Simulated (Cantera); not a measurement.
Feed: 1 mol CH₃SiCl₃, 0.021 mol C₃H₈, 140 mol H₂, 0.036 mol CH₄.

Points: T (K) = 1050, 1150, 1250, 1350, 1450, 1550, 1650, 1750, 1850, 1950, 2050, 2150, 2250, 2350; P (Pa) = 100, 240, 560, 1300, 3200, 7500, 18000, 42000, 100000.

Cantera's Mixture.equilibrate('TP', solver="vcs", rtol=1e-11, max_steps=5000) on the NASA tables stopped like this:

```
ERROR: FAILURE its = 5001!

*******************************************************************************
CanteraError thrown by MultiPhase::equilibrate:
VCS solver failed. Return code: -1
*******************************************************************************
```

Task: What got this run through?

Result: Several could match; the one computed here: The failure is numerical, not chemical. The same input converged with solver="gibbs", rtol=1e-10, max_steps=50000, and the result passed a check of the equilibrium conditions:
```
   1050        100  C(gr) + SiC(b)
   1150        100  C(gr) + SiC(b)
   1250        100  C(gr) + SiC(b)
   1350        100  C(gr) + SiC(b)
   1450        100  C(gr) + SiC(b)
   1550        100  C(gr) + SiC(b)
   1650        100  C(gr) + SiC(b)
   1750        100  C(gr) + SiC(b)
   1850        100  C(gr) + SiC(b)
   1950        100  C(gr) + SiC(b)
   2050        100  C(gr) + SiC(b)
   2150        100  C(gr)
   2250        100  C(gr)
   2350        100  gas only
   1050        240  C(gr) + SiC(b)
   1150        240  C(gr) + SiC(b)
   1250        240  C(gr) + SiC(b)
   1350        240  C(gr) + SiC(b)
   1450        240  C(gr) + SiC(b)
   1550        240  C(gr) + SiC(b)
   1650        240  C(gr) + SiC(b)
   1750        240  C(gr) + SiC(b)
   1850        240  C(gr) + SiC(b)
   1950        240  C(gr) + SiC(b)
   2050        240  C(gr) + SiC(b)
   2150        240  C(gr)
   2250        240  C(gr)
   2350        240  gas only
   1050        560  C(gr) + SiC(b)
   1150        560  C(gr) + SiC(b)
   1250        560  C(gr) + SiC(b)
   1350        560  C(gr) + SiC(b)
   1450        560  C(gr) + SiC(b)
   1550        560  C(gr) + SiC(b)
   1650        560  C(gr) + SiC(b)
   1750        560  C(gr) + SiC(b)
   1850        560  C(gr) + SiC(b)
   1950        560  SiC(b)
   2050        560  SiC(b)
   2150        560  C(gr) + SiC(b)
   2250        560  gas only
   2350        560  gas only
   1050       1300  SiC(b)
   1150       1300  C(gr) + SiC(b)
   1250       1300  C(gr) + SiC(b)
   1350       1300  C(gr) + SiC(b)
   1450       1300  C(gr) + SiC(b)
   1550       1300  C(gr) + SiC(b)
   1650       1300  C(gr) + SiC(b)
   1750       1300  C(gr) + SiC(b)
   1850       1300  C(gr) + SiC(b)
   1950       1300  SiC(b)
   2050       1300  SiC(b)
   2150       1300  SiC(b)
   2250       1300  gas only
   2350       1300  gas only
   1050       3200  SiC(b)
   1150       3200  SiC(b)
   1250       3200  C(gr) + SiC(b)
   1350       3200  C(gr) + SiC(b)
   1450       3200  C(gr) + SiC(b)
   1550       3200  C(gr) + SiC(b)
   1650       3200  C(gr) + SiC(b)
   1750       3200  C(gr) + SiC(b)
   1850       3200  C(gr) + SiC(b)
   1950       3200  SiC(b)
   2050       3200  SiC(b)
   2150       3200  SiC(b)
   2250       3200  SiC(b)
   2350       3200  gas only
   1050       7500  SiC(b)
   1150       7500  SiC(b)
   1250       7500  SiC(b)
   1350       7500  C(gr) + SiC(b)
   1450       7500  C(gr) + SiC(b)
   1550       7500  C(gr) + SiC(b)
   1650       7500  C(gr) + SiC(b)
   1750       7500  C(gr) + SiC(b)
   1850       7500  C(gr) + SiC(b)
   1950       7500  SiC(b)
   2050       7500  SiC(b)
   2150       7500  SiC(b)
   2250       7500  SiC(b)
   2350       7500  SiC(b)
   1050    1.8e+04  SiC(b)
   1150    1.8e+04  SiC(b)
   1250    1.8e+04  SiC(b)
   1350    1.8e+04  SiC(b)
   1450    1.8e+04  C(gr) + SiC(b)
   1550    1.8e+04  C(gr) + SiC(b)
   1650    1.8e+04  C(gr) + SiC(b)
   1750    1.8e+04  C(gr) + SiC(b)
   1850    1.8e+04  C(gr) + SiC(b)
   1950    1.8e+04  SiC(b)
   2050    1.8e+04  SiC(b)
   2150    1.8e+04  SiC(b)
   2250    1.8e+04  SiC(b)
   2350    1.8e+04  SiC(b)
   1050    4.2e+04  SiC(b)
   1150    4.2e+04  SiC(b)
   1250    4.2e+04  SiC(b)
   1350    4.2e+04  SiC(b)
   1450    4.2e+04  SiC(b)
   1550    4.2e+04  SiC(b)
   1650    4.2e+04  C(gr) + SiC(b)
   1750    4.2e+04  C(gr) + SiC(b)
   1850    4.2e+04  SiC(b)
   1950    4.2e+04  SiC(b)
   2050    4.2e+04  SiC(b)
   2150    4.2e+04  SiC(b)
   2250    4.2e+04  SiC(b)
   2350    4.2e+04  SiC(b)
   1050      1e+05  SiC(b)
   1150      1e+05  SiC(b)
   1250      1e+05  SiC(b)
   1350      1e+05  SiC(b)
   1450      1e+05  SiC(b)
   1550      1e+05  SiC(b)
   1650      1e+05  SiC(b)
   1750      1e+05  SiC(b)
   1850      1e+05  SiC(b)
   1950      1e+05  SiC(b)
   2050      1e+05  SiC(b)
   2150      1e+05  SiC(b)
   2250      1e+05  SiC(b)
   2350      1e+05  SiC(b)
```

The gas is ideal and each condensed phase is pure. The feed counts by its element totals alone. The tables' values for SiCl3 are old estimates.
